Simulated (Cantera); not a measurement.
A Cantera script and what it prints.

```python
import numpy as np
import cantera as ct

gas_names = """
    C CN CO CO2 C2 CCN CNC C2N2 C2O C3 C3O2 C4 C4N2 C5 N NCO NO NO2 NO3 N2 N2O O O2 O3 Si SiC SiC2 SiN
    SiO SiO2 Si2 Si2C Si2N Si3
""".split()
cond_names = """
    C(gr) Si(cr) Si(L) SiC(b) SiO2(Lqz) SiO2(hqz) SiO2(L) Si2N2O(s) Si3N4(a)
""".split()


# ... load() reads the species with a 1 bar reference pressure and builds the phases ...
atoms = {
    'SiC': {'Si': 1, 'C': 1},
    'CO2': {'C': 1, 'O': 2},
    'N2': {'N': 2},
}
top_T = {'C(gr)': 4500, 'SiC(b)': 3050, 'Si2N2O(s)': 2100, 'Si3N4(a)': 2400}  # K; cautious upper limits of use, not melting points


# ... equilibrate(T, P, feed) seeds the gas with the atoms and calls Mixture.equilibrate('TP', solver="gibbs", rtol=1e-10, max_steps=50000) ...
results = []
P = 110000  # Pa
for T in [1498, 1523, 1548, 1573, 1598, 1623, 1648, 1673, 1698, 1723, 1748, 1773, 1798]:
    for m in [0.028, 0.12, 0.21, 0.31, 0.4, 0.49, 0.58]:
        feed = {'SiC': 1, 'CO2': m, 'N2': 740}  # mol
        mix = equilibrate(T, P, feed)
        results.append((T, P, feed, dict(zip(mix.species_names, mix.species_moles))))

for T, P, feed, n in results:
    print(f"{T:7g} {feed['CO2']:10.4g}  " + (" + ".join(c for c in cond_names if n.get(c, 0) > 1e-12) or "gas only"))
```

Result:

```
   1498      0.028  C(gr) + Si3N4(a)
   1498       0.12  C(gr) + Si2N2O(s) + Si3N4(a)
   1498       0.21  C(gr) + Si2N2O(s) + Si3N4(a)
   1498       0.31  C(gr) + Si2N2O(s)
   1498        0.4  C(gr) + Si2N2O(s)
   1498       0.49  C(gr) + Si2N2O(s)
   1498       0.58  C(gr) + Si2N2O(s)
   1523      0.028  C(gr) + Si3N4(a)
   1523       0.12  C(gr) + Si2N2O(s) + Si3N4(a)
   1523       0.21  C(gr) + Si2N2O(s) + Si3N4(a)
   1523       0.31  C(gr) + Si2N2O(s)
   1523        0.4  C(gr) + Si2N2O(s)
   1523       0.49  C(gr) + Si2N2O(s)
   1523       0.58  C(gr) + Si2N2O(s)
   1548      0.028  C(gr) + Si3N4(a)
   1548       0.12  C(gr) + Si2N2O(s) + Si3N4(a)
   1548       0.21  C(gr) + Si2N2O(s) + Si3N4(a)
   1548       0.31  C(gr) + Si2N2O(s) + Si3N4(a)
   1548        0.4  C(gr) + Si2N2O(s)
   1548       0.49  C(gr) + Si2N2O(s)
   1548       0.58  C(gr) + Si2N2O(s)
   1573      0.028  C(gr) + Si3N4(a)
   1573       0.12  C(gr) + Si2N2O(s) + Si3N4(a)
   1573       0.21  C(gr) + Si2N2O(s) + Si3N4(a)
   1573       0.31  C(gr) + Si2N2O(s) + Si3N4(a)
   1573        0.4  C(gr) + Si2N2O(s)
   1573       0.49  C(gr) + Si2N2O(s)
   1573       0.58  C(gr) + Si2N2O(s)
   1598      0.028  C(gr) + Si3N4(a)
   1598       0.12  C(gr) + Si3N4(a)
   1598       0.21  C(gr) + Si2N2O(s) + Si3N4(a)
   1598       0.31  C(gr) + Si2N2O(s) + Si3N4(a)
   1598        0.4  C(gr) + Si2N2O(s) + Si3N4(a)
   1598       0.49  C(gr) + Si2N2O(s)
   1598       0.58  C(gr) + Si2N2O(s)
   1623      0.028  C(gr) + Si3N4(a)
   1623       0.12  C(gr) + Si3N4(a)
   1623       0.21  C(gr) + Si3N4(a)
   1623       0.31  C(gr) + Si2N2O(s) + Si3N4(a)
   1623        0.4  C(gr) + Si2N2O(s) + Si3N4(a)
   1623       0.49  C(gr) + Si2N2O(s)
   1623       0.58  C(gr) + Si2N2O(s)
   1648      0.028  C(gr) + Si3N4(a)
   1648       0.12  C(gr) + Si3N4(a)
   1648       0.21  C(gr) + Si3N4(a)
   1648       0.31  C(gr) + Si3N4(a)
   1648        0.4  C(gr) + Si2N2O(s) + Si3N4(a)
   1648       0.49  C(gr) + Si2N2O(s) + Si3N4(a)
   1648       0.58  C(gr) + Si2N2O(s)
   1673      0.028  C(gr) + Si3N4(a)
   1673       0.12  C(gr) + Si3N4(a)
   1673       0.21  C(gr) + Si3N4(a)
   1673       0.31  C(gr) + Si3N4(a)
   1673        0.4  C(gr) + Si3N4(a)
   1673       0.49  C(gr) + Si2N2O(s) + Si3N4(a)
   1673       0.58  C(gr) + Si2N2O(s) + Si3N4(a)
   1698      0.028  C(gr) + Si3N4(a)
   1698       0.12  C(gr) + Si3N4(a)
   1698       0.21  C(gr) + Si3N4(a)
   1698       0.31  C(gr) + Si3N4(a)
   1698        0.4  C(gr) + Si3N4(a)
   1698       0.49  C(gr) + Si3N4(a)
   1698       0.58  C(gr) + Si3N4(a)
   1723      0.028  C(gr) + Si3N4(a)
   1723       0.12  C(gr) + Si3N4(a)
   1723       0.21  SiC(b) + Si3N4(a)
   1723       0.31  SiC(b) + Si3N4(a)
   1723        0.4  SiC(b) + Si3N4(a)
   1723       0.49  SiC(b) + Si3N4(a)
   1723       0.58  SiC(b) + Si3N4(a)
   1748      0.028  SiC(b) + Si3N4(a)
   1748       0.12  SiC(b) + Si3N4(a)
   1748       0.21  SiC(b) + Si3N4(a)
   1748       0.31  SiC(b) + Si3N4(a)
   1748        0.4  SiC(b) + Si3N4(a)
   1748       0.49  SiC(b) + Si3N4(a)
   1748       0.58  SiC(b) + Si3N4(a)
   1773      0.028  SiC(b) + Si3N4(a)
   1773       0.12  SiC(b) + Si3N4(a)
   1773       0.21  SiC(b) + Si3N4(a)
   1773       0.31  SiC(b) + Si3N4(a)
   1773        0.4  SiC(b) + Si3N4(a)
   1773       0.49  SiC(b) + Si3N4(a)
   1773       0.58  SiC(b) + Si3N4(a)
   1798      0.028  SiC(b) + Si3N4(a)
   1798       0.12  SiC(b) + Si3N4(a)
   1798       0.21  SiC(b) + Si3N4(a)
   1798       0.31  SiC(b) + Si3N4(a)
   1798        0.4  SiC(b) + Si3N4(a)
   1798       0.49  SiC(b) + Si3N4(a)
   1798       0.58  SiC(b) + Si3N4(a)
```

These are equilibrium values from Cantera (NASA tables, ideal gas, pure condensed phases), not measurements of a reactor. N2 is the only nitrogen source here; it is nearly inert below about 1500 K, so the nitride shown seldom forms there in practice. Mutual solubility and eutectic melting of coexisting phases are not modelled.
